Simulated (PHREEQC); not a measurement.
# Reverse-osmosis reject: an equilibrium model

Synthetic water in mmol/kgw, 20 °C, pH 6.35, pe 9.8:

```tsv
constituent	mmol/kgw
Na	2.19
K	10.6
Ca	5.02
Mg	0.569
Cl	13.4
S(6)	4.56
Alkalinity (meq/kgw)	0.788
Br	0.242
Ba	0.02
Cd	0.0221
Si	0.0784
Pb	0.00555
```

Na is adjusted to close the charge balance.
Valence states are taken as typed.

All values are PHREEQC results (ion-association model, wateq4f.dat), not measurements.

```
Quantity                Result
--------------  --------------
ionic strength  0.0298 mol/kgw
```

```csv
species,molality,activity,log γ
Cl-,0.0134,0.0113,-0.072
K+,0.0105,0.00887,-0.072
Ca+2,0.00420,0.00227,-0.267
SO4-2,0.00351,0.00187,-0.273
Na+,0.00166,0.00142,-0.069
CaSO4,0.000802,0.000807,0.003
```

No solid was allowed to form. The solution is supersaturated, for example in Barite, so a real one may precipitate; this is no full list.
